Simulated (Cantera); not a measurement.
# Reactions in the system Cr-H-N-O

Cantera with NASA thermochemical tables; ideal gases at 1 bar, condensed phases pure. Values are per mole of reaction as written; species without (g) are pure solids or liquids, kept so even where they would boil at 1 bar.

Cr₂O₃ + N(g) = O₃(g) + Cr₂N

| T (K) | ΔH° (kJ) | ΔS° (J/K) | ΔG° (kJ) | log10 K |
|---|---|---|---|---|
| 925 | 671.1 | 54.4 | 620.8 | -35.05 |
| 1075 | 670.8 | 54.1 | 612.6 | -29.77 |
| 1225 | 671.0 | 54.2 | 604.5 | -25.78 |
| 1375 | 671.6 | 54.7 | 596.4 | -22.65 |
| 1525 | 672.8 | 55.6 | 588.1 | -20.14 |
| 1675 | 674.8 | 56.8 | 579.7 | -18.08 |
| 1825 | 677.5 | 58.3 | 571.0 | -16.34 |

2 Cr₂O₃ + 6 NH₃(g) = 4 Cr + 9 H₂(g) + 6 NO(g)

```
T (K)  ΔH° (kJ)  ΔS° (J/K)  ΔG° (kJ)  log10 K
-----  --------  ---------  --------  -------
925      3125.4     1285.0    1936.8  -109.37
1075     3127.3     1286.9    1743.9   -84.73
1225     3128.5     1288.0    1550.8   -66.12
1375     3129.7     1288.9    1357.5   -51.57
1525     3131.1     1289.8    1164.1   -39.87
1675     3133.1     1291.1     970.5   -30.27
1825     3135.8     1292.6     776.8   -22.23
```
